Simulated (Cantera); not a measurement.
Standard-state values (1 bar) from the NASA 1993 polynomials, evaluated with Cantera. Values are per mole of reaction as written; species without (g) are pure solids or liquids, kept so even where they would boil at 1 bar.

N₂O(g) + 2 Si → Si₂N₂O, with ΔH° = -1029.1 kJ and ΔS° = -211.6 J/K at 300 K.

**Question.** How far is the shortcut ΔG° ≈ ΔH°(300 K) − T·ΔS°(300 K) from the full temperature-dependent value at 1348, 1398, 1448, 1498, 1548, 1598 K?

**Answer.** 
```csv
T (K),shortcut (kJ),full (kJ),difference (kJ),difference in log10 K
1348,-743.8,-748.1,4.3,-0.17
1398,-733.2,-738.1,4.8,-0.18
1448,-722.6,-728.0,5.3,-0.19
1498,-712.1,-717.9,5.9,-0.21
1548,-701.5,-707.9,6.4,-0.22
1598,-690.9,-697.9,7.0,-0.23
```
The shortcut ignores the heat-capacity change of the reaction.
